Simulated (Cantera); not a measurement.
A Cantera script and what it prints.

```python
import numpy as np
import cantera as ct

gas_names = """
    C CF CF2 CF3 CF4 CH CHF3 CH2 CH2F2 CH3 CH3F CH4 C2 C2F2 C2F4 C2H C2HF C2H2,acetylene C2H2,vinylidene
    C2H3,vinyl C2H4 C2H5 C2H6 C3 C3H3,propargyl C3H4,allene C3H4,propyne C3H4,cyclo- C3H5,allyl
    C3H6,propylene C3H6,cyclo- C3H7,n-propyl C3H7,i-propyl C3H8 C4 C4H2 C4H4,1,3-cyclo- C4H6,butadiene
    C4H6,2-butyne C4H6,cyclo- C4H8,1-butene C4H8,cis2-buten C4H8,tr2-butene C4H8,isobutene C4H8,cyclo-
    C4H9,n-butyl C4H9,i-butyl C4H9,s-butyl C4H9,t-butyl C4H10,isobutane C4H10,n-butane C5 C5H6,1,3cyclo-
    C5H8,cyclo- C5H10,1-pentene C5H10,cyclo- C5H11,pentyl C5H11,t-pentyl C5H12,n-pentane C5H12,i-pentane
    CH3C(CH3)2CH3 C6H2 C6H5,phenyl C6H6 C6H10,cyclo- C6H12,1-hexene C6H12,cyclo- C6H13,n-hexyl
    C7H7,benzyl C7H8 C7H14,1-heptene C7H15,n-heptyl C7H16,n-heptane C8H8,styrene C8H10,ethylbenz
    C8H16,1-octene C8H17,n-octyl C8H18,isooctane C8H18,n-octane C9H19,n-nonyl C10H8,naphthale
    C10H21,n-decyl C12H9,o-bipheny C12H10,bipheny F F2 H HF H2 H2F2 H3F3 H4F4 H5F5 H6F6 H7F7 Si SiC SiC2
    SiC4H12 SiF SiF2 SiF3 SiF4 SiH SiHF3 SiH2 SiH2F2 SiH3 SiH3F SiH4 Si2 Si2C Si3
""".split()
cond_names = """
    C(gr) C6H6(L) C7H8(L) C8H18(L),n-octa Si(cr) Si(L) SiC(b)
""".split()


def load(file, names, dense=False):
    # The tables refer to 1 bar. Condensed volumes are neglected.
    table = {s.name: s for s in ct.Species.list_from_file(file)}
    out = []
    for n in names:
        d = dict(table[n].input_data)
        d["thermo"] = dict(d["thermo"], **{"reference-pressure": 1e5})
        if dense:
            d["equation-of-state"] = {"model": "constant-volume", "density": "1e6 g/cm^3"}
        out.append(ct.Species.from_dict(d))
    return out


gas = ct.Solution(thermo="ideal-gas", species=load("nasa_gas.yaml", gas_names))
cond = {s.name: ct.Solution(thermo="fixed-stoichiometry", species=[s], name=s.name)
        for s in load("nasa_condensed.yaml", cond_names, dense=True)}
atoms = {
    'SiF4': {'Si': 1, 'F': 4},
    'CH4': {'C': 1, 'H': 4},
    'H2': {'H': 2},
}
top_T = {'C(gr)': 4500, 'SiC(b)': 3050}  # K; cautious upper limits of use, not melting points


def equilibrate(T, P, feed):
    n = {}
    for name, mol in feed.items():
        for a, k in atoms[name].items():
            n[a] = n.get(a, 0.0) + k * mol
    gas.TPX = T, P, n
    mass = sum(n.values()) * gas.mean_molecular_weight
    gas.equilibrate("TP")
    valid = [c for c in cond.values() if c.min_temp <= T <= top_T.get(c.name, c.max_temp)]
    mix = ct.Mixture([(gas, mass / gas.mean_molecular_weight)] + [(c, 0.0) for c in valid])
    mix.T, mix.P = T, P
    mix.equilibrate("TP", solver="vcs", rtol=1e-11, max_steps=5000)
    return mix


results = []
feed = {'SiF4': 1, 'CH4': 2, 'H2': 190}  # mol
T = 1723  # K
P = 100000  # Pa
mix = equilibrate(T, P, feed)
results.append((T, P, feed, dict(zip(mix.species_names, mix.species_moles))))
print(gas.report(threshold=1e-05))
for i in range(1, mix.n_phases):
    print(f"{mix.phase(i).name:16s} {mix.phase_moles(i):12.5e} mol")
```

Result:

```
       temperature   1723 K
          pressure   1e+05 Pa
           density   0.017497 kg/m^3
  mean mol. weight   2.5066 kg/kmol
   phase of matter   gas

                          1 kg             1 kmol
                     ---------------   ---------------
          enthalpy        1.4747e+07        3.6963e+07  J
   internal energy        9.0313e+06        2.2637e+07  J
           entropy             74005         1.855e+05  J/K
    Gibbs function       -1.1276e+08       -2.8265e+08  J
 heat capacity c_p             13367             33505  J/K
 heat capacity c_v             10050             25191  J/K

                      mass frac. Y      mole frac. X     chem. pot. / RT
                     ---------------   ---------------   ---------------
               CH4         0.0062732        0.00098013           -40.515
    C2H2,acetylene        0.00092792        8.9327e-05           -23.943
                 H        7.2858e-05        0.00018117           -9.5144
                HF          0.064949         0.0081373           -48.031
                H2           0.79386           0.98703           -19.029
              SiF2         0.0054493         0.0002067           -86.134
              SiF3          0.033305         0.0009812           -124.65
              SiF4          0.078279         0.0018852           -163.17
             SiHF3          0.015495        0.00045116           -134.16
            SiH2F2         0.0012872        4.7379e-05           -105.16
     [ +103 minor]        0.00010125         9.372e-06

C(gr)             1.46941e+00 mol
Si(L)             0.00000e+00 mol
SiC(b)            3.02183e-01 mol
```

Cantera equilibrium calculation (NASA polynomials, part measured and part estimated; ideal gas, pure solids and liquids). The tables' values for SiF3, SiF2 are old estimates; treat these amounts as uncertain.
